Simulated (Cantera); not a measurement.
What does this Cantera script print?

```python
import numpy as np
import cantera as ct

gas_names = """
    O2 N2
""".split()
cond_names = """
    AL(L) ALN(s) AL2O3(a)
""".split()


# ... load() reads the species with a 1 bar reference pressure and builds the phases ...
species = {s.name: s for s in load("nasa_gas.yaml", gas_names) + load("nasa_condensed.yaml", cond_names)}
T = 1800
g = {n: (s.thermo.h(T) - T * s.thermo.s(T)) / (ct.gas_constant * T * np.log(10)) for n, s in species.items()}
valid = cond_names  # the entries whose range holds T


def stable(la, lb):
    # potentials (over RT ln 10) of the two non-metals from log10 p(O2) and log10 p(N2) in bar
    mu = {}
    mu["O"] = (g["O2"] + la) / 2
    mu["N"] = (g["N2"] + lb) / 2
    cost = {}
    for n in valid:
        c = species[n].composition
        cost[n] = (g[n] - sum(c.get(e, 0) * m for e, m in mu.items())) / c["Al"]
    return min(cost, key=cost.get)


results = []
for lb in [1, -0.2, -1.3, -2.5, -3.7, -4.8, -6, -7.2, -8.3, -9.5, -10.7, -11.8, -13]:
    row = [stable(la, lb) for la in [-17, -15.8, -14.6, -13.4, -12.2, -11, -9.8, -8.6, -7.4, -6.2, -5, -3.8, -2.6, -1.4, -0.2, 1]]
    results.append(row)
    print(f"{lb:6.1f}  " + " ".join(f"{valid.index(n):x}" for n in row))
print("key: " + ", ".join(f"{i:x} {n}" for i, n in enumerate(valid)))
```

It prints:

```
   1.0  1 2 2 2 2 2 2 2 2 2 2 2 2 2 2 2
  -0.2  1 2 2 2 2 2 2 2 2 2 2 2 2 2 2 2
  -1.3  2 2 2 2 2 2 2 2 2 2 2 2 2 2 2 2
  -2.5  2 2 2 2 2 2 2 2 2 2 2 2 2 2 2 2
  -3.7  2 2 2 2 2 2 2 2 2 2 2 2 2 2 2 2
  -4.8  2 2 2 2 2 2 2 2 2 2 2 2 2 2 2 2
  -6.0  2 2 2 2 2 2 2 2 2 2 2 2 2 2 2 2
  -7.2  2 2 2 2 2 2 2 2 2 2 2 2 2 2 2 2
  -8.3  2 2 2 2 2 2 2 2 2 2 2 2 2 2 2 2
  -9.5  2 2 2 2 2 2 2 2 2 2 2 2 2 2 2 2
 -10.7  2 2 2 2 2 2 2 2 2 2 2 2 2 2 2 2
 -11.8  2 2 2 2 2 2 2 2 2 2 2 2 2 2 2 2
 -13.0  2 2 2 2 2 2 2 2 2 2 2 2 2 2 2 2
key: 0 AL(L), 1 ALN(s), 2 AL2O3(a)
```

Standard-state values (1 bar) from the NASA 1993 polynomials, evaluated with Cantera.
